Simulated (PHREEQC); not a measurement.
Part of a PHREEQC output (ion-association model, wateq4f.dat) (species under 1e-09 mol/kgw left out):

```
Initial solution 1.

-----------------------------Solution composition------------------------------

	Elements           Molality       Moles

	As(5)             1.800e-03   1.800e-03
	Ca                3.000e-04   3.000e-04
	Cl                6.000e-04   6.000e-04
	N(-3)             2.400e-02   2.400e-02

----------------------------Description of solution----------------------------

                                       pH  =   9.417      Charge balance
                                       pe  =   4.000
                        Activity of water  =   1.000
                 Ionic strength (mol/kgw)  =   6.484e-03
                       Mass of water (kg)  =   1.000e+00
                 Total alkalinity (eq/kg)  =   2.220e-02
                       Temperature (°C)  =  46.00
                  Electrical balance (eq)  =  -3.018e-14
 Percent error, 100*(Cat-|An|)/(Cat+|An|)  =  -0.00
                               Iterations  =   7
                                  Total H  = 1.110901e+02
                                  Total O  = 5.551354e+01

----------------------------Distribution of species----------------------------

                                               Log       Log       Log    mole V
   Species          Molality    Activity  Molality  Activity     Gamma  cm³/mol

   OH-             1.192e-04   1.090e-04    -3.924    -3.963    -0.039     (0)
   H2O             5.551e+01   9.995e-01     1.744    -0.000     0.000     18.20
As(5)         1.800e-03
   HAsO4-2         1.767e-03   1.240e-03    -2.753    -2.907    -0.154     (0)
   AsO4-3          2.606e-05   1.174e-05    -4.584    -4.930    -0.346     (0)
   H2AsO4-         6.888e-06   6.304e-06    -5.162    -5.200    -0.038     (0)
Ca            3.000e-04
   Ca+2            2.999e-04   2.125e-04    -3.523    -3.673    -0.150     (0)
   CaOH+           1.001e-07   9.199e-08    -6.999    -7.036    -0.037     (0)
Cl            6.000e-04
   Cl-             6.000e-04   5.485e-04    -3.222    -3.261    -0.039     (0)
N(-3)         2.400e-02
   NH3             2.026e-02   2.026e-02    -1.693    -1.693     0.000     (0)
   NH4+            3.738e-03   3.421e-03    -2.427    -2.466    -0.038     (0)

------------------------------Saturation indices-------------------------------

  Phase               SI** log IAP   log K(319 K,   1 atm)

  As2O5(cr)       -32.33    -24.47    7.86  As2O5
  Ca3(AsO4)2:4w    -1.97    -20.88  -18.91  Ca3(AsO4)2:4H2O
  H2(g)           -26.83    -30.07   -3.23  H2
  H2O(g)           -1.00     -0.00    1.00  H2O
  NH3(g)           -3.07     -1.69    1.38  NH3
  O2(g)           -22.90    -25.91   -3.01  O2
  Portlandite      -6.14     15.16   21.30  Ca(OH)2

**For a gas, SI = log10(fugacity). Fugacity = pressure * phi / 1 atm.
  For ideal gases, phi = 1.
```

### Question
What share of the As does its main species hold, and what mean charge does dissolved As carry?

### Answer
HAsO4-2 holds 98 % of the As; over all its species the charge per As is -2.01.

This is a speciation only: nothing precipitates in the calculation. Species that the database lacks are ignored. At this temperature some constants are extrapolated from 25 °C, and those without enthalpy data are left unchanged. The database has no arsenate complexes of Ca. Rows of some solids may be left out of the saturation table. The pe isn't typed and stays at its default of 4, so the indices of metals, sulfur and redox gases mean little. Solids whose constants lack an enthalpy keep their 25 °C log K in the table.
